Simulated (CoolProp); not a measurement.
Properties of CF3OCH3 (HFE-143m) along the isobar 50.6 bar.

Values from CoolProp's reference Helmholtz-energy equation of state, Akasaka 2012.

```tsv
T (K)	phase	isothermal compressibility (1/MPa)	expansivity (1/kK)	fugacity coefficient
265.8	liquid	?	2.215	0.04321
279.8	liquid	0.003216	?	0.06872
293.8	liquid	0.004037	2.622	0.1031
307.8	liquid	0.005212	2.928	0.1469
321.9	liquid	?	3.357	0.2010
335.9	liquid	?	3.985	0.2641
349.9	liquid	0.01513	?	0.3354
363.9	liquid	0.02642	6.833	0.4131
377.9	liquid	0.06137	11.47	0.4940
392	supercritical	0.3783	38.86	0.5725
406	supercritical	0.5154	?	0.6329
420	supercritical	?	13.58	0.6780
```

Q: Fill in the missing entries.

A: 
- 265.8, isothermal compressibility (1/MPa): 0.002616
- 279.8, expansivity (1/kK): 2.393
- 321.9, isothermal compressibility (1/MPa): 0.007000
- 335.9, isothermal compressibility (1/MPa): 0.009893
- 349.9, expansivity (1/kK): 4.987
- 406, expansivity (1/kK): 25.71
- 420, isothermal compressibility (1/MPa): 0.3804
